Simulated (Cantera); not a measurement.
## Transport properties of process gases

Gas mixture: 38.0 % NH3, 62.0 % CH3OH, at 760 Torr, frozen composition.

Cantera's kinetic-theory transport with the Lennard-Jones parameters of GRI-Mech 3.0, ideal gas; thermal conductivity in the mixture-averaged form. Polar gases are described roughly by these parameters.

```csv
T (K),ρ (kg/m³),cp (J/kg/K),μ (µPa s),λ (mW/m/K),Pr,D (cm²/s) N2,D (cm²/s) CO2,D (cm²/s) OH
400,0.802,1768,13.4,33.5,0.709,0.300,0.216,0.465
500,0.642,2007,16.9,47.5,0.712,0.452,0.333,0.698
600,0.535,2239,20.2,63.0,0.718,0.628,0.471,0.966
700,0.458,2444,23.4,79.3,0.722,0.825,0.627,1.27
800,0.401,2618,26.5,95.9,0.722,1.04,0.800,1.60
900,0.357,2771,29.4,113,0.722,1.28,0.990,1.95
1000,0.321,2926,32.2,130,0.727,1.53,1.20,2.34
```
D: mixture-averaged diffusion coefficient of that species in the mixture.
